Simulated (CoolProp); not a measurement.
The fluid at 298.15 K and 0.00477 MPa is compressed adiabatically to 0.0366 MPa with isentropic efficiency 0.7. The same conditions are run with several fluids, on thermodynamics alone (safety and materials aside).

Computed with CoolProp (reference Helmholtz-energy equation of state of each fluid (diethyl ether: Thol 2014; n-hexane: Thol 2019; neopentane: Lemmon 2006; R1224YDZ: Akasaka 2023; R142b: Lemmon 2006)).

Q: Rank diethyl ether, n-hexane, neopentane, R1224YDZ, R142b by work (kJ/kg), highest first.

A: neopentane (107), diethyl ether (104), n-hexane (88.0), R142b (79.1), R1224YDZ (52.1)

| fluid | final temperature (K) | final density (kg/m³) |
|---|---|---|
| diethyl ether | 358.8 | 0.917 |
| n-hexane | 348.7 | 1.11 |
| neopentane | 357.1 | 0.896 |
| R1224YDZ | 362.9 | 1.81 |
| R142b | 386.1 | 1.15 |
